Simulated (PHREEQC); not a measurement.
Solution (20 °C): 0.0071 mol/kgw HNO3, 0.0014 mol/kgw FeCl3 and 0.0051 mol/kgw MgCl2. It is in equilibrium with CO2 at log p = -3.4 (atm). Otherwise closed; pH follows from the charge balance.

Model: ion-association model, phreeqc.dat, run in PHREEQC.

Question: Give the saturation index SI = log(IAP/K) of Goethite (FeOOH), Hematite (Fe2O3), before anything precipitates. Which could form?

Answer: Goethite +3.78; Hematite +9.54. Supersaturated: Goethite, Hematite. (pH 2.18.)
